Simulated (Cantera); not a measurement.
## Reactions in the system N-O-Ti

Cantera with NASA thermochemical tables; ideal gases at 1 bar, condensed phases pure. Values are per mole of reaction as written; species without (g) are pure solids or liquids, kept so even where they would boil at 1 bar. TiO: taken at fixed stoichiometry.

Ti4O7 ⇌ TiO2 + Ti3O5

```tsv
T (K)	ΔH° (kJ)	ΔS° (J/K)	ΔG° (kJ)	log10 K
300	0.6	-19.1	6.4	-1.11
1150	6.8	1.9	4.6	-0.21
1250	6.2	1.4	4.4	-0.18
1350	5.9	1.2	4.3	-0.17
1450	5.9	1.2	4.2	-0.15
1550	6.2	1.4	4.1	-0.14
1650	6.9	1.8	3.9	-0.12
1750	7.9	2.4	3.7	-0.11
```

NO2(g) + 2 Ti3O5 ⇌ N(g) + 6 TiO2

```
T (K)  ΔH° (kJ)  ΔS° (J/K)  ΔG° (kJ)  log10 K
-----  --------  ---------  --------  -------
300      -311.7      -43.7    -298.6    51.98
1150     -334.2      -96.6    -223.2    10.14
1250     -335.8      -97.9    -213.5     8.92
1350     -338.2      -99.7    -203.6     7.88
1450     -341.4     -102.0    -193.5     6.97
1550     -345.4     -104.7    -183.2     6.17
1650     -350.3     -107.7    -172.6     5.46
1750     -356.0     -111.1    -161.6     4.82
```

8 TiO2 + N2(g) ⇌ 2 Ti4O7 + 2 NO(g)

```csv
T (K),ΔH° (kJ),ΔS° (J/K),ΔG° (kJ),log10 K
300,931.5,225.0,864.0,-150.43
1150,947.0,245.9,664.2,-30.17
1250,950.0,248.4,639.5,-26.72
1350,953.2,250.8,614.5,-23.78
1450,956.5,253.2,589.3,-21.23
1550,959.9,255.5,563.9,-19.00
1650,963.5,257.8,538.2,-17.04
1750,967.3,260.0,512.3,-15.29
```

3 TiO ⇌ Ti + Ti2O3

```tsv
T (K)	ΔH° (kJ)	ΔS° (J/K)	ΔG° (kJ)	log10 K	condensed phases
300	107.2	3.9	106.0	-18.46	TiO(s), Ti(α), Ti2O3(s)
1150	115.0	17.7	94.7	-4.30	TiO(s), Ti(α), Ti2O3(s)
1250	117.8	20.1	92.7	-3.87	TiO(s), Ti(β), Ti2O3(s)
1350	103.7	9.0	91.6	-3.54	TiO(s), Ti(β), Ti2O3(s)
1450	101.9	7.7	90.7	-3.27	TiO(s), Ti(β), Ti2O3(s)
1550	99.8	6.3	90.0	-3.03	TiO(s), Ti(β), Ti2O3(s)
1650	97.4	4.8	89.5	-2.83	TiO(s), Ti(β), Ti2O3(s)
1750	94.7	3.2	89.1	-2.66	TiO(s), Ti(β), Ti2O3(s)
```
